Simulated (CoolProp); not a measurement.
A single-stage vapour-compression cycle with the fluid: evaporating at 217.15 K (dew point), condensing at 248.15 K (bubble point), superheat 10 K, subcooling 0 K, compressor efficiency 0.6, no pressure losses. The same conditions are run with several fluids, on thermodynamics alone (safety and materials aside).

Values from CoolProp's reference Helmholtz-energy equation of state of each fluid (hydrogen sulfide: Lemmon 2006; dimethyl ether: Wu 2011; CHF3 (R23): Penoncello 2003; C2F6 (R116): Lemmon 2006; R13: Platzer 1990; propylene: Lemmon 2013). The equations of Platzer and Polt are older, rougher fits.

```csv
fluid,cooling COP,pressure ratio,discharge temperature (K),refrigerating effect (kJ/kg),volumetric capacity (kJ/m³)
hydrogen sulfide,3.56,3.65,365.3,489,1130
dimethyl ether,3.72,4.85,315.8,444,226
CHF3 (R23),3.44,3.20,308.2,181,2720
C2F6 (R116),3.35,3.09,268.8,80.4,1850
R13,3.47,2.97,287.7,111,2210
propylene,3.70,3.75,304.2,392,609
```
